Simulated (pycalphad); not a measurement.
An equivalent pycalphad script:

```python
from pycalphad import Database, equilibrium, calculate, variables as v
import numpy as np
db = Database('COST507.tdb')
comps = ['AL', 'SI', 'C', 'VA']
phases = ['AL4C3', 'AL4SIC4', 'AL8SIC7', 'CSI', 'DIAMOND_A4', 'FCC_A1', 'GRAPHITE', 'LIQUID']
eq = equilibrium(db, comps, phases, {v.X('SI'): 0.0929, v.X('C'): 0.042, v.T: np.arange(1850, 499, -25), v.P: 101325, v.N: 1}, output=['HM', 'SM'])
```

All values are pycalphad results on the COST 507 light-alloy database (1999) (1 atm), not direct measurements. The database dates from 1999; later assessments differ in places, in temperatures and in the compounds included. Amounts are mole fractions of atoms.

Results at three of the temperatures:

```
T = 1725.00 K, P = 101325 Pa, N = 1 mol of atoms
G = -103952 J/mol, H = 51368 J/mol, S = 90.04 J/(mol K)  (SER reference)
chemical potentials (J/mol): Al -104559, Si -115240, C -66462
phase             fraction      x(Al)      x(Si)       x(C)
LIQUID              0.9050     0.8965     0.1021     0.0014
AL4C3               0.0950     0.5658     0.0057     0.4286
```

```
T = 1425.00 K, P = 101325 Pa, N = 1 mol of atoms
G = -77862 J/mol, H = 41514 J/mol, S = 83.77 J/(mol K)  (SER reference)
chemical potentials (J/mol): Al -77779, Si -83428, C -67262
phase             fraction      x(Al)      x(Si)       x(C)
LIQUID              0.9041     0.9038     0.0961   3.54e-05
AL8SIC7             0.0959     0.5000     0.0625     0.4375
```

```
T = 825.00 K, P = 101325 Pa, N = 1 mol of atoms
G = -32577 J/mol, H = 11400 J/mol, S = 53.31 J/(mol K)  (SER reference)
chemical potentials (J/mol): Al -31644, Si -22524, C -74031
phase             fraction      x(Al)      x(Si)       x(C)
FCC_A1              0.8332     0.9879     0.0121   4.06e-13
AL4SIC4             0.0945     0.4444     0.1111     0.4444
DIAMOND_A4          0.0723   5.52e-07     1.0000   4.23e-11
```

Changes of the phase set, refined by bisection:

| T (K) | phases above | phases below |
|---|---|---|
| 1583.3 | AL4C3 + LIQUID | AL4C3 + AL8SIC7 + LIQUID |
| 1549.3 | AL4C3 + AL8SIC7 + LIQUID | AL8SIC7 + LIQUID |
| 1008.8 | AL8SIC7 + LIQUID | AL4SIC4 + AL8SIC7 + LIQUID |
| 953.2 | AL4SIC4 + AL8SIC7 + LIQUID | AL4SIC4 + LIQUID |
| 872.8 | AL4SIC4 + LIQUID | AL4SIC4 + FCC_A1 + LIQUID |
| 850.1 | AL4SIC4 + FCC_A1 + LIQUID | AL4SIC4 + DIAMOND_A4 + FCC_A1 |
| 698 ± 1 | AL4SIC4 + DIAMOND_A4 + FCC_A1 | AL8SIC7 + DIAMOND_A4 + FCC_A1 |

Database names, with the compositions (at.%) that they take in these runs: AL4C3: Al 57 C 43 Si 0; AL8SIC7: Al 50 C 44 Si 6; AL4SIC4: Al 44 C 44 Si 11. FCC_A1 is fcc; DIAMOND_A4 is diamond (Si).
